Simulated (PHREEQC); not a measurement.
Part of a PHREEQC output (ion-association model, wateq4f.dat) (species under 1e-09 mol/kgw left out):

```
Initial solution 1.

-----------------------------Solution composition------------------------------

	Elements           Molality       Moles

	P                 2.900e-01   2.900e-01

----------------------------Description of solution----------------------------

                                       pH  =   1.395      Charge balance
                                       pe  =   4.000
                        Activity of water  =   0.994
                 Ionic strength (mol/kgw)  =   4.706e-02
                       Mass of water (kg)  =   1.000e+00
                 Total alkalinity (eq/kg)  =  -2.900e-01
                       Temperature (°C)  =  30.00
                  Electrical balance (eq)  =   1.349e-15
 Percent error, 100*(Cat-|An|)/(Cat+|An|)  =   0.00
                               Iterations  =  12
                                  Total H  = 1.118824e+02
                                  Total O  = 5.666622e+01

----------------------------Distribution of species----------------------------

                                               Log       Log       Log    mole V
   Species          Molality    Activity  Molality  Activity     Gamma  cm³/mol

   H+              4.706e-02   4.024e-02    -1.327    -1.395    -0.068      0.00
   H2O             5.551e+01   9.943e-01     1.744    -0.002     0.000     18.09
P             2.900e-01
   H3PO4           2.429e-01   2.456e-01    -0.614    -0.610     0.005     (0)
   H2PO4-          4.706e-02   3.909e-02    -1.327    -1.408    -0.081     (0)
   HPO4-2          1.322e-07   6.200e-08    -6.879    -7.208    -0.329     (0)

------------------------------Saturation indices-------------------------------

  Phase               SI** log IAP   log K(303 K,   1 atm)

  H2(g)           -10.79    -13.96   -3.17  H2
  H2O(g)           -1.39     -0.00    1.38  H2O
  O2(g)           -59.95    -62.87   -2.93  O2

**For a gas, SI = log10(fugacity). Fugacity = pressure * phi / 1 atm.
  For ideal gases, phi = 1.
```

Problem. What share of the P does its main species hold, and what mean charge does dissolved P carry?

Solution. H3PO4 holds 84 % of the P; over all its species the charge per P is -0.16.

Precipitation was switched off in this run. H3PO4, which wateq4f.dat lacks, is added to it with the constant of phreeqc.dat. Rows of some solids may be left out of the saturation table. The pe isn't typed and stays at its default of 4, so the indices of metals, sulfur and redox gases mean little.
